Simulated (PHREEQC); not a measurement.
PHREEQC input (Pitzer model, pitzer.dat):

```
SOLUTION 1
  temp 25
  units mol/kgw
  pH 7 charge
  S(6) 1.9
  Mg 1.9
  Cl 2.5
  K 2.5
END
```

Output (species under 1e-10 mol/kgw left out):

```
Initial solution 1.

-----------------------------Solution composition------------------------------

	Elements           Molality       Moles

	Cl                2.500e+00   2.500e+00
	K                 2.500e+00   2.500e+00
	Mg                1.900e+00   1.900e+00
	S(6)              1.900e+00   1.900e+00

----------------------------Description of solution----------------------------

                                       pH  =   5.935      Charge balance
                                       pe  =   4.000
    Specific Conductance (µS/cm,  25°C)  = 110202
                        Density (g/cm³)  =   1.26855
                               Volume (L)  =   1.11551
                        Activity of water  =   0.847
                 Ionic strength (mol/kgw)  =   1.010e+01
                       Mass of water (kg)  =   1.000e+00
                 Total alkalinity (eq/kg)  =   2.585e-16
                       Temperature (°C)  =  25.00
                  Electrical balance (eq)  =  -2.031e-12
 Percent error, 100*(Cat-|An|)/(Cat+|An|)  =  -0.00
                               Iterations  =  13
                         Gamma iterations  =   6
                      Osmotic coefficient  =   1.04383
                         Density of water  =   0.99704
                                  Total H  = 1.110124e+02
                                  Total O  = 6.310622e+01

----------------------------Distribution of species----------------------------

                                                    MacInnes  MacInnes
                                MacInnes       Log       Log       Log    mole V
   Species          Molality    Activity  Molality  Activity     Gamma  cm³/mol

   H+              1.764e-07   1.160e-06    -6.754    -5.935     0.818      0.00
   OH-             5.784e-08   7.394e-09    -7.238    -8.131    -0.893      9.87
   H2O             5.551e+01   8.475e-01     1.744    -0.072     0.000     18.07
Cl            2.500e+00
   Cl-             2.500e+00   1.811e+00     0.398     0.258    -0.140     20.60
K             2.500e+00
   K+              2.500e+00   1.573e+00     0.398     0.197    -0.201     13.90
Mg            1.900e+00
   Mg+2            1.900e+00   1.244e+00     0.279     0.095    -0.184    -16.02
   MgOH+           2.998e-06   1.411e-06    -5.523    -5.851    -0.327     (0)
S(6)          1.900e+00
   SO4-2           1.900e+00   1.410e-02     0.279    -1.851    -2.130     29.85
   HSO4-           2.880e-06   1.558e-06    -5.541    -5.807    -0.267     42.38

------------------------------Saturation indices-------------------------------

  Phase               SI** log IAP   log K(298 K,   1 atm)

  Arcanite          0.42     -1.46   -1.88  K2SO4
  Bischofite       -4.41      0.18    4.59  MgCl2:6H2O
  Brucite          -5.29    -16.17  -10.88  Mg(OH)2
  Carnallite       -3.79      0.63    4.42  KMgCl3:6H2O
  Epsomite         -0.41     -2.26   -1.85  MgSO4:7H2O
  H2O(g)           -1.57     -0.07    1.50  H2O
  Hexahydrite      -0.62     -2.19   -1.57  MgSO4:6H2O
  Kainite          -1.32     -1.52   -0.19  KMgClSO4:3H2O
  Kieserite        -1.56     -1.83   -0.27  MgSO4:H2O
  Leonhardite      -1.16     -2.04   -0.89  MgSO4:4H2O
  Leonite           0.48     -3.50   -3.98  K2Mg(SO4)2:4H2O
  MgCl2_2H2O      -14.09      0.47   14.56  MgCl2:2H2O
  MgCl2_4H2O       -6.65      0.32    6.98  MgCl2:4H2O
  Misenite        -36.19    -47.00  -10.81  K8H6(SO4)7
  Pentahydrite     -0.83     -2.12   -1.28  MgSO4:5H2O
  Schoenite         0.68     -3.64   -4.33  K2Mg(SO4)2:6H2O
  Sylvite          -0.45      0.45    0.90  KCl

**For a gas, SI = log10(fugacity). Fugacity = pressure * phi / 1 atm.
  For ideal gases, phi = 1.
```

No solid was allowed to form. Examples of supersaturated solids here: Arcanite, Schoenite. Others may be too. Rows of some solids may be left out of the saturation table. The pe isn't typed and stays at its default of 4, so the indices of metals, sulfur and redox gases mean little.
